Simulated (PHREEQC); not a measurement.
Part of a PHREEQC output (ion-association model, wateq4f.dat) (species under 1e-09 mol/kgw left out):

```
Initial solution 1.

-----------------------------Solution composition------------------------------

	Elements           Molality       Moles

	C(4)              1.100e-01   1.100e-01
	K                 2.231e-01   2.231e-01
	P                 2.100e-03   2.100e-03
	S(6)              5.000e-04   5.000e-04

----------------------------Description of solution----------------------------

                                       pH  =  10.455      Charge balance
                                       pe  =   4.000
                        Activity of water  =   0.994
                 Ionic strength (mol/kgw)  =   3.209e-01
                       Mass of water (kg)  =   1.000e+00
                 Total alkalinity (eq/kg)  =   2.200e-01
                       Total CO2 (mol/kg)  =   1.100e-01
                       Temperature (°C)  =  83.00
                  Electrical balance (eq)  =  -3.898e-10
 Percent error, 100*(Cat-|An|)/(Cat+|An|)  =  -0.00
                               Iterations  =   9
                                  Total H  = 1.110413e+02
                                  Total O  = 5.585897e+01

----------------------------Distribution of species----------------------------

                                               Log       Log       Log    mole V
   Species          Molality    Activity  Molality  Activity     Gamma  cm³/mol

   OH-             1.235e-02   7.884e-03    -1.908    -2.103    -0.195     (0)
   H2O             5.551e+01   9.941e-01     1.744    -0.003     0.000     18.58
C(4)          1.100e-01
   CO3-2           9.518e-02   2.180e-02    -1.021    -1.662    -0.640     (0)
   HCO3-           1.481e-02   1.025e-02    -1.829    -1.989    -0.160     (0)
   CO2             7.505e-07   8.080e-07    -6.125    -6.093     0.032     (0)
K             2.231e-01
   K+              2.228e-01   1.438e-01    -0.652    -0.842    -0.190     (0)
   KSO4-           2.085e-04   1.442e-04    -3.681    -3.841    -0.160     (0)
   KHPO4-          1.396e-04   9.658e-05    -3.855    -4.015    -0.160     (0)
P             2.100e-03
   HPO4-2          1.594e-03   3.445e-04    -2.798    -3.463    -0.665     (0)
   PO4-3           3.666e-04   1.168e-05    -3.436    -4.932    -1.497     (0)
   KHPO4-          1.396e-04   9.658e-05    -3.855    -4.015    -0.160     (0)
   H2PO4-          2.143e-07   1.482e-07    -6.669    -6.829    -0.160     (0)
S(6)          5.000e-04
   SO4-2           2.915e-04   6.119e-05    -3.535    -4.213    -0.678     (0)
   KSO4-           2.085e-04   1.442e-04    -3.681    -3.841    -0.160     (0)

------------------------------Saturation indices-------------------------------

  Phase               SI** log IAP   log K(356 K,   1 atm)

  CO2(g)           -4.18     -6.09   -1.91  CO2
  H2(g)           -28.91    -32.27   -3.36  H2
  H2O(g)           -0.26     -0.00    0.25  H2O
  O2(g)            -9.07    -12.18   -3.11  O2

**For a gas, SI = log10(fugacity). Fugacity = pressure * phi / 1 atm.
  For ideal gases, phi = 1.
```

Q: What share of the S does its main species hold, and what mean charge does dissolved S carry?

A: SO4-2 holds 58 % of the S; over all its species the charge per S is -1.58.

Precipitation was switched off in this run. H3PO4, which wateq4f.dat lacks, is added to it with the constant of phreeqc.dat. Away from 25 °C the constants follow the database's enthalpies or fits; those with neither stay at their 25 °C values. Rows of some solids may be left out of the saturation table. The pe isn't typed and stays at its default of 4, so the indices of metals, sulfur and redox gases mean little. Solids whose constants lack an enthalpy keep their 25 °C log K in the table.
